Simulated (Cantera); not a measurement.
**Ignition delay**

Mixture: C2H4 : O2 : N2 = 1 : 1.67 : 5 (molar parts), equivalence ratio 1.8, at 1.00 atm, adiabatic and at constant volume. Ignition delay is the time to a rise of 400 K.

Detailed kinetics in Cantera: GRI-Mech 3.0 (53 species, 325 reactions). GRI-Mech 3.0 was tuned for natural gas; its chemistry of ethylene as a main component is partial and can be far from experiment.

| T0 (K) | delay (ms) |
|---|---|
| 1200 | 0.519 |
| 1275 | 0.125 |
| 1350 | 0.0571 |
| 1425 | 0.0342 |
| 1500 | 0.0232 |
| 1575 | 0.0170 |
| 1650 | 0.0130 |
| 1725 | 0.0104 |

| Property | Value |
|---|---|
| apparent activation energy between 1575 and 1725 K | 74 kJ/mol |
